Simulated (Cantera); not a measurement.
Cantera with NASA thermochemical tables; ideal gases at 1 bar, condensed phases pure. Values are per mole of reaction as written; species without (g) are pure solids or liquids, kept so even where they would boil at 1 bar.

Q: Between 775 and 1075 K, where is each reaction favourable under standard conditions?
- 2 K + S → K2S
- 2 K2S → 4 K(g) + S2(g)
- 2 K(g) + S → K2S

A: 
- 2 K + S → K2S: ΔG° is -328 kJ at 775 K and -305 kJ at 1075 K; it stays negative (K > 1). ΔH° is -380 kJ and ΔS° -70 J/K at 1075 K.
- 2 K2S → 4 K(g) + S2(g): ΔG° is 752 kJ at 775 K and 577 kJ at 1075 K; it stays positive (K < 1). ΔH° is 1178 kJ and ΔS° 559 J/K at 1075 K.
- 2 K(g) + S → K2S: ΔG° is -370 kJ at 775 K and -300 kJ at 1075 K; it stays negative (K > 1). ΔH° is -539 kJ and ΔS° -222 J/K at 1075 K.
